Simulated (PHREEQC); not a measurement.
PHREEQC input (ion-association model, wateq4f.dat):

```
SOLUTION 1
  temp 4.7
  units mol/kgw
  pH 7 charge
  Cl 0.320151
  Cu(2) 0.16
  K 0.000117
END
```

Output (species under 1e-08 mol/kgw left out):

```
Initial solution 1.

-----------------------------Solution composition------------------------------

	Elements           Molality       Moles

	Cl                3.202e-01   3.202e-01
	Cu(2)             1.600e-01   1.600e-01
	K                 1.170e-04   1.170e-04

----------------------------Description of solution----------------------------

                                       pH  =   4.293      Charge balance
                                       pe  =   4.000
                        Activity of water  =   0.992
                 Ionic strength (mol/kgw)  =   4.562e-01
                       Mass of water (kg)  =   1.000e+00
                 Total alkalinity (eq/kg)  =  -3.400e-05
                       Temperature (°C)  =   4.70
                  Electrical balance (eq)  =   1.812e-10
 Percent error, 100*(Cat-|An|)/(Cat+|An|)  =   0.00
                               Iterations  =   9
                                  Total H  = 1.110125e+02
                                  Total O  = 5.550625e+01

----------------------------Distribution of species----------------------------

                                               Log       Log       Log    mole V
   Species          Molality    Activity  Molality  Activity     Gamma  cm³/mol

   H+              6.597e-05   5.097e-05    -4.181    -4.293    -0.112      0.00
   H2O             5.551e+01   9.920e-01     1.744    -0.003     0.000     18.02
Cl            3.202e-01
   Cl-             3.079e-01   2.026e-01    -0.512    -0.693    -0.182     (0)
   CuCl+           1.113e-02   7.392e-03    -1.954    -2.131    -0.178     (0)
   CuCl2           5.721e-04   6.354e-04    -3.243    -3.197     0.046     (0)
   CuCl3-          4.674e-07   3.105e-07    -6.330    -6.508    -0.178     (0)
Cu(2)         1.600e-01
   Cu+2            1.483e-01   3.939e-02    -0.829    -1.405    -0.576     (0)
   CuCl+           1.113e-02   7.392e-03    -1.954    -2.131    -0.178     (0)
   CuCl2           5.721e-04   6.354e-04    -3.243    -3.197     0.046     (0)
   CuOH+           1.154e-05   7.667e-06    -4.938    -5.115    -0.178     (0)
   Cu2(OH)2+2      9.935e-06   2.958e-06    -5.003    -5.529    -0.526     (0)
   CuCl3-          4.674e-07   3.105e-07    -6.330    -6.508    -0.178     (0)
   Cu(OH)2         2.807e-07   3.118e-07    -6.552    -6.506     0.046     (0)
K             1.170e-04
   K+              1.170e-04   7.699e-05    -3.932    -4.114    -0.182     (0)

------------------------------Saturation indices-------------------------------

  Phase               SI** log IAP   log K(277 K,   1 atm)

  Atacamite         1.02      9.37    8.34  Cu2(OH)3Cl
  Cu(OH)2          -2.28      7.17    9.46  Cu(OH)2
  H2(g)           -16.59    -19.64   -3.06  H2
  H2O(g)           -2.08     -0.00    2.07  H2O
  Melanothallite   -7.18     -2.79    4.39  CuCl2
  O2(g)           -57.42    -60.13   -2.71  O2
  Tenorite         -1.26      7.18    8.44  CuO

**For a gas, SI = log10(fugacity). Fugacity = pressure * phi / 1 atm.
  For ideal gases, phi = 1.
```

No solid was allowed to form. The solution is supersaturated, for example in Atacamite, so a real one may precipitate; this is no full list. At this temperature some constants are extrapolated from 25 °C, and those without enthalpy data are left unchanged. Rows of some solids may be left out of the saturation table. The pe isn't typed and stays at its default of 4, so the indices of metals, sulfur and redox gases mean little. Solids whose constants lack an enthalpy keep their 25 °C log K in the table.
